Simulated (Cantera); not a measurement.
Input (Python, Cantera):

```python
import numpy as np
import cantera as ct

gas = ct.Solution("gri30.yaml")
gas.TPX = 1223, 500000, {'C2H4': 0.0065, 'O2': 0.008, 'N2': 1}
reactor = ct.IdealGasConstPressureReactor(gas, energy="off", clone=False)
net = ct.ReactorNet([reactor])
net.rtol, net.atol = 1e-08, 1e-18
show = ['C2H4', 'O2', 'CH2', 'HO2', 'CH3']
times = np.geomspace(6e-05, 2, 13)

steps = ct.SolutionArray(gas, extra=["t"])
rows = []
print(f"{'t/s':>10s}{'T/K':>9s}{'P/Pa':>11s}" + "".join(f"{s:>11s}" for s in show))
for t in times:
    while net.time < t:
        t_next = net.step()
        steps.append(gas.state, t=t_next)
    rows.append([np.interp(t, steps.t, y) for y in (steps.T, steps.P, *steps(*show).X.T)])
    print(f"{t:10.3e}{rows[-1][0]:9.1f}{rows[-1][1]:11.4g}" + "".join(f"{x:11.3e}" for x in rows[-1][2:]))
rate = np.gradient(steps.T, steps.t)
print("integrator steps:", len(steps.t))
if steps.T.max() > steps.T[0] + 200:
    print(f"time of steepest temperature rise: {steps.t[rate.argmax()]:.4e} s")
gas.TPX = 1223, 500000, {'C2H4': 0.0065, 'O2': 0.008, 'N2': 1}
gas.equilibrate("TP")
print(f"equilibrium (TP): T = {gas.T:.1f} K  " + "  ".join(f"{s} {gas[s].X[0]:.3e}" for s in show))
```

It prints:

```
       t/s      T/K       P/Pa       C2H4         O2        CH2        HO2        CH3
 6.000e-05   1223.0      5e+05  6.407e-03  7.886e-03  6.743e-17  1.082e-10  6.510e-11
 1.429e-04   1223.0      5e+05  6.407e-03  7.886e-03  1.821e-15  2.789e-09  1.629e-09
 3.404e-04   1223.0      5e+05  6.399e-03  7.877e-03  1.275e-10  3.207e-06  1.968e-06
 8.107e-04   1223.0      5e+05  3.416e-03  4.595e-03  9.426e-08  1.261e-05  2.765e-05
 1.931e-03   1223.0      5e+05  2.244e-03  2.833e-03  3.133e-08  4.835e-06  1.550e-05
 4.599e-03   1223.0      5e+05  1.546e-03  1.692e-03  1.369e-08  2.077e-06  9.078e-06
 1.095e-02   1223.0      5e+05  1.063e-03  9.151e-04  5.799e-09  8.370e-07  5.012e-06
 2.609e-02   1223.0      5e+05  7.410e-04  4.527e-04  2.070e-09  2.954e-07  2.561e-06
 6.214e-02   1223.0      5e+05  5.295e-04  2.121e-04  6.516e-10  9.090e-08  1.256e-06
 1.480e-01   1223.0      5e+05  3.860e-04  9.498e-05  1.982e-10  2.441e-08  6.090e-07
 3.525e-01   1223.0      5e+05  2.882e-04  3.991e-05  5.962e-11  5.719e-09  2.969e-07
 8.397e-01   1223.0      5e+05  2.244e-04  1.512e-05  1.670e-11  1.165e-09  1.474e-07
 2.000e+00   1223.0      5e+05  1.862e-04  4.773e-06  3.995e-12  2.042e-10  7.812e-08
integrator steps: 1829
equilibrium (TP): T = 1223.0 K  C2H4 4.241e-14  O2 2.023e-18  CH2 9.775e-19  HO2 5.819e-22  CH3 1.434e-12
```

Detailed kinetics in Cantera: GRI-Mech 3.0 (53 species, 325 reactions). GRI-Mech 3.0 was tuned for natural gas; its chemistry of ethylene as a main component is partial and can be far from experiment.
